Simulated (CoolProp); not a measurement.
A single-stage vapour-compression cycle with the fluid: evaporating at 300.15 K (dew point), condensing at 356.15 K (bubble point), superheat 2 K, subcooling 8 K, compressor efficiency 0.85, no pressure losses. The same conditions are run with several fluids, on thermodynamics alone (safety and materials aside).

Model: reference Helmholtz-energy equation of state of each fluid (ammonia: Gao 2020; dimethyl ether: Wu 2011; R152A: Outcalt 1996; vinyl chloride: Thol 2022; R1234yf: Lemmon 2022; R1336mzz(Z): McLinden 2020), in CoolProp.

| fluid | cooling COP | pressure ratio | discharge temperature (K) | refrigerating effect (kJ/kg) | volumetric capacity (kJ/m³) |
|---|---|---|---|---|---|
| ammonia | 3.63 | ___ | ___ | 919 | 7530 |
| dimethyl ether | 3.56 | ___ | 372.9 | 275 | 3580 |
| R152A | 3.45 | 3.94 | 375.6 | 185 | 3590 |
| vinyl chloride | 3.81 | 3.94 | ___ | 245 | 2770 |
| R1234yf | ___ | ___ | 360.5 | 72.2 | ___ |
| R1336mzz(Z) | 3.57 | 5.85 | 356.1 | 108 | 586 |

Q: Complete the blanks.

A: 
- ammonia, pressure ratio: 4.14
- ammonia, discharge temperature (K): 429.5
- dimethyl ether, pressure ratio: 3.79
- vinyl chloride, discharge temperature (K): 386.1
- R1234yf, cooling COP: 2.79
- R1234yf, pressure ratio: 3.71
- R1234yf, volumetric capacity (kJ/m³): 2860

The compression ends wet for: R1336mzz(Z).
